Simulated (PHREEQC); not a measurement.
## Spent oxide etchant: an equilibrium model

Dissolve 0.0039 mol/kgw HF, 0.0016 mol/kgw H2SiF6, 0.007 mol/kgw HBF4 and 0.18 mol/kgw HNO3 at 50 °C. Closed to the air; pH follows from the charge balance.

All values are PHREEQC results (ion-association model, phreeqc.dat), not measurements.

Problem. Give the saturation index SI = log(IAP/K) of Chalcedony (SiO2), Quartz (SiO2), SiO2(a) (SiO2), before anything precipitates. Which could form?

Solution. Chalcedony +0.01; Quartz +0.37; SiO2(a) -0.75. Supersaturated: Chalcedony, Quartz. (pH 0.83.)

Away from 25 °C the constants follow the database's enthalpies or fits; those with neither stay at their 25 °C values. SiF6-2 is the database's only silicon fluoride. Real BF4- forms and hydrolyses slowly; the run takes it at equilibrium.
